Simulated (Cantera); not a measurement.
Input (Python, Cantera) and output of one run.

```python
import numpy as np
import cantera as ct

gas_names = """
    C CN CO CO2 C2 CCN CNC C2N2 C2O C3 C3O2 C4 C4N2 C5 N NCO NO NO2 NO3 N2 N2O O O2 O3 Si SiC SiC2 SiN
    SiO SiO2 Si2 Si2C Si2N Si3
""".split()
cond_names = """
    C(gr) Si(cr) Si(L) SiC(b) SiO2(Lqz) SiO2(hqz) SiO2(L) Si2N2O(s) Si3N4(a)
""".split()


# ... load() reads the species with a 1 bar reference pressure and builds the phases ...
atoms = {
    'SiC': {'Si': 1, 'C': 1},
    'N2O': {'N': 2, 'O': 1},
    'N2': {'N': 2},
}
top_T = {'C(gr)': 4500, 'SiC(b)': 3050, 'Si2N2O(s)': 2100, 'Si3N4(a)': 2400}  # K; cautious upper limits of use, not melting points


# ... equilibrate(T, P, feed) seeds the gas with the atoms and calls Mixture.equilibrate('TP', solver="vcs", rtol=1e-11, max_steps=5000) ...
results = []
feed = {'SiC': 1, 'N2O': 0.65, 'N2': 130}  # mol
for P in [0.1, 1.5, 22, 320, 4600, 68000, 1000000]:
    for T in [923, 1023, 1123, 1223, 1323, 1423, 1523, 1623, 1723, 1823, 1923, 2023, 2123]:
        mix = equilibrate(T, P, feed)
        results.append((T, P, feed, dict(zip(mix.species_names, mix.species_moles))))

for T, P, feed, n in results:
    print(f"{T:7g} {P:10.4g}  " + (" + ".join(c for c in cond_names if n.get(c, 0) > 1e-12) or "gas only"))
```

It prints:

```
    923        0.1  C(gr) + Si2N2O(s)
   1023        0.1  C(gr) + Si2N2O(s)
   1123        0.1  SiC(b) + Si2N2O(s)
   1223        0.1  SiC(b) + Si2N2O(s)
   1323        0.1  SiC(b)
   1423        0.1  SiC(b)
   1523        0.1  SiC(b)
   1623        0.1  SiC(b)
   1723        0.1  C(gr)
   1823        0.1  C(gr)
   1923        0.1  C(gr)
   2023        0.1  C(gr)
   2123        0.1  gas only
    923        1.5  C(gr) + Si2N2O(s)
   1023        1.5  C(gr) + Si2N2O(s)
   1123        1.5  C(gr) + Si2N2O(s)
   1223        1.5  SiC(b) + Si2N2O(s)
   1323        1.5  SiC(b) + Si2N2O(s)
   1423        1.5  SiC(b)
   1523        1.5  SiC(b)
   1623        1.5  SiC(b)
   1723        1.5  SiC(b)
   1823        1.5  C(gr)
   1923        1.5  C(gr)
   2023        1.5  C(gr)
   2123        1.5  C(gr)
    923         22  C(gr) + Si2N2O(s)
   1023         22  C(gr) + Si2N2O(s)
   1123         22  C(gr) + Si2N2O(s)
   1223         22  C(gr) + Si2N2O(s)
   1323         22  SiC(b) + Si2N2O(s)
   1423         22  SiC(b) + Si2N2O(s)
   1523         22  SiC(b)
   1623         22  SiC(b)
   1723         22  SiC(b)
   1823         22  SiC(b)
   1923         22  SiC(b)
   2023         22  C(gr)
   2123         22  C(gr)
    923        320  C(gr) + Si2N2O(s)
   1023        320  C(gr) + Si2N2O(s)
   1123        320  C(gr) + Si2N2O(s)
   1223        320  C(gr) + Si2N2O(s)
   1323        320  C(gr) + Si2N2O(s)
   1423        320  SiC(b) + Si2N2O(s)
   1523        320  SiC(b) + Si2N2O(s)
   1623        320  SiC(b)
   1723        320  SiC(b)
   1823        320  SiC(b)
   1923        320  SiC(b)
   2023        320  SiC(b)
   2123        320  SiC(b)
    923       4600  C(gr) + SiO2(hqz) + Si2N2O(s)
   1023       4600  C(gr) + Si2N2O(s)
   1123       4600  C(gr) + Si2N2O(s)
   1223       4600  C(gr) + Si2N2O(s)
   1323       4600  C(gr) + Si2N2O(s)
   1423       4600  C(gr) + Si2N2O(s)
   1523       4600  C(gr) + SiC(b) + Si2N2O(s)
   1623       4600  SiC(b) + Si2N2O(s)
   1723       4600  SiC(b) + Si2N2O(s)
   1823       4600  SiC(b)
   1923       4600  SiC(b)
   2023       4600  SiC(b)
   2123       4600  SiC(b)
    923    6.8e+04  C(gr) + SiO2(hqz) + Si2N2O(s)
   1023    6.8e+04  C(gr) + SiO2(hqz) + Si2N2O(s)
   1123    6.8e+04  C(gr) + Si2N2O(s)
   1223    6.8e+04  C(gr) + Si2N2O(s)
   1323    6.8e+04  C(gr) + Si2N2O(s)
   1423    6.8e+04  C(gr) + Si2N2O(s)
   1523    6.8e+04  C(gr) + Si2N2O(s)
   1623    6.8e+04  C(gr) + Si2N2O(s)
   1723    6.8e+04  SiC(b) + Si2N2O(s)
   1823    6.8e+04  SiC(b) + Si2N2O(s) + Si3N4(a)
   1923    6.8e+04  SiC(b) + Si3N4(a)
   2023    6.8e+04  SiC(b) + Si3N4(a)
   2123    6.8e+04  SiC(b)
    923      1e+06  C(gr) + SiO2(hqz) + Si2N2O(s)
   1023      1e+06  C(gr) + SiO2(hqz) + Si2N2O(s)
   1123      1e+06  C(gr) + SiO2(hqz) + Si2N2O(s)
   1223      1e+06  C(gr) + Si2N2O(s)
   1323      1e+06  C(gr) + Si2N2O(s)
   1423      1e+06  C(gr) + Si2N2O(s)
   1523      1e+06  C(gr) + Si2N2O(s)
   1623      1e+06  C(gr) + Si2N2O(s)
   1723      1e+06  C(gr) + Si2N2O(s)
   1823      1e+06  C(gr) + Si2N2O(s) + Si3N4(a)
   1923      1e+06  C(gr) + Si3N4(a)
   2023      1e+06  SiC(b) + Si3N4(a)
   2123      1e+06  SiC(b) + Si3N4(a)
```

Equilibrium computed with Cantera from the NASA thermochemical tables; the gas is ideal and each condensed phase is pure. Mutual solubility and eutectic melting of coexisting phases are not modelled.
